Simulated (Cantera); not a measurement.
Cantera run:

```python
import numpy as np
import cantera as ct

gas_names = """
    N2 NH3
""".split()
cond_names = """
    NH4CL(a) NH4CL(b) Cs(cr) Cs(L) CsCL(a) CsCL(b) CsCL(L)
""".split()


# ... load() reads the species with a 1 bar reference pressure and builds the phases ...
species = {s.name: s for s in load("nasa_gas.yaml", gas_names) + load("nasa_condensed.yaml", cond_names)}
# Each term lists the table entries of one substance; the one whose range holds T is used.
reactions = {
    '6 NH4Cl + 6 Cs + N2(g) = 6 CsCl + 8 NH3(g)':
        [(-6, ['NH4CL(a)', 'NH4CL(b)']), (-6, ['Cs(cr)', 'Cs(L)']), (-1, ['N2']), (6, ['CsCL(a)', 'CsCL(b)', 'CsCL(L)']), (8, ['NH3'])],
}


def pick(names, T):
    return next(species[n] for n in names if species[n].thermo.min_temp <= T <= species[n].thermo.max_temp)


results = []
for label, terms in reactions.items():
    print(label)
    print("     T/K   dH/kJ  dS/(J/K)   dG/kJ   log10 K")
    for T in [300, 375, 425, 475, 525, 575, 625, 675, 725]:
        used = [(nu, pick(names, T)) for nu, names in terms]
        dH = sum(nu * s.thermo.h(T) for nu, s in used) / 1e6
        dS = sum(nu * s.thermo.s(T) for nu, s in used) / 1e3
        dG = dH - T * dS / 1e3
        logK = -dG * 1e6 / (ct.gas_constant * T * np.log(10))
        results.append((label, T, dH, dS, dG, logK, [s.name for _, s in used]))
        print(f"{T:8g} {dH:8.1f} {dS:8.1f} {dG:8.1f} {logK:8.2f}")
```

It prints:

```
6 NH4Cl + 6 Cs + N2(g) = 6 CsCl + 8 NH3(g)
     T/K   dH/kJ  dS/(J/K)   dG/kJ   log10 K
     300  -1137.5    875.5  -1400.2   243.79
     375  -1162.7    796.5  -1461.4   203.56
     425  -1172.8    771.2  -1500.6   184.42
     475  -1205.1    700.1  -1537.7   169.09
     525  -1209.2    691.9  -1572.5   156.45
     575  -1213.8    683.6  -1606.9   145.97
     625  -1219.0    674.9  -1640.8   137.13
     675  -1224.8    666.0  -1674.4   129.57
     725  -1231.2    656.8  -1707.4   123.01
```

Source: NASA polynomial tables (part measured, part estimated), evaluated in Cantera. Condensed species are held in their standard states even where they would react or evaporate.
